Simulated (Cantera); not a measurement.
Input (Python, Cantera):

```python
import numpy as np
import cantera as ct

gas = ct.Solution("gri30.yaml")
gas.TPX = 598, 100000, {'CH4': 1, 'C2H6': 0.043, 'C3H8': 0.38, 'O2': 4.13, 'N2': 15.5}
inlet = ct.Reservoir(gas, clone=True)
gas.equilibrate("HP")  # start burning
reactor = ct.IdealGasConstPressureReactor(gas, energy="on", clone=False)
exhaust = ct.Reservoir(gas, clone=True)
tau = [0.022, 0.0086, 0.0034, 0.0013, 0.00052, 0.0002, 7.9e-05, 3.1e-05, 1.2e-05, 4.7e-06][0]
for a, b in ((inlet, reactor), (reactor, exhaust)):
    ct.MassFlowController(a, b, mdot=lambda t: reactor.mass / tau)
net = ct.ReactorNet([reactor])
show = ['CH4', 'C2H6', 'C3H8', 'NO', 'H2O2', 'CH2CO', 'CH2O']

rows = []
print(f"{'tau/s':>10s}{'T/K':>9s}" + "".join(f"{s:>11s}" for s in show))
for tau in [0.022, 0.0086, 0.0034, 0.0013, 0.00052, 0.0002, 7.9e-05, 3.1e-05, 1.2e-05, 4.7e-06]:
    net.initial_time = 0.0
    net.advance(30 * tau)
    before = gas.X
    net.advance(40 * tau)
    drift = np.max(np.abs(gas.X - before) / (gas.X + 1e-9))
    rows.append([gas.T, *gas[show].X, drift])
    print(f"{tau:10.3e}{gas.T:9.1f}" + "".join(f"{x:11.3e}" for x in gas[show].X))
```

Output:

```
     tau/s      T/K        CH4       C2H6       C3H8         NO       H2O2      CH2CO       CH2O
 2.200e-02   2345.5  3.617e-06  2.090e-08  2.009e-07  1.595e-03  9.490e-08  2.057e-07  1.127e-06
 8.600e-03   2311.1  7.577e-06  5.223e-08  4.654e-07  9.559e-04  1.023e-07  4.947e-07  2.361e-06
 3.400e-03   2258.4  1.518e-05  1.260e-07  1.023e-06  5.311e-04  1.183e-07  1.127e-06  4.648e-06
 1.300e-03   2189.0  3.176e-05  3.054e-07  2.274e-06  2.800e-04  1.484e-07  2.503e-06  9.338e-06
 5.200e-04   2115.1  6.806e-05  7.107e-07  4.981e-06  1.565e-04  1.921e-07  5.207e-06  1.888e-05
 2.000e-04   2035.6  1.664e-04  1.807e-06  1.217e-05  8.892e-05  2.557e-07  1.168e-05  4.262e-05
 7.900e-05   1950.3  4.767e-04  5.249e-06  3.447e-05  4.998e-05  3.489e-07  3.079e-05  1.088e-04
 3.100e-05    598.0  4.750e-02  2.042e-03  1.805e-02 -8.290e-20 -6.985e-20 -3.408e-18 -1.003e-17
 1.200e-05    598.0  4.750e-02  2.042e-03  1.805e-02 -8.895e-23 -4.672e-23 -3.657e-21 -1.076e-20
 4.700e-06    598.0  4.750e-02  2.042e-03  1.805e-02 -4.361e-24  2.121e-24 -1.793e-22 -5.274e-22
```

Cantera simulation using GRI-Mech 3.0 (53 species, 325 reactions); the numbers are that mechanism's predictions, not measurements. GRI-Mech 3.0 was tuned for natural gas; its chemistry of propane as a main component is partial and can be far from experiment.
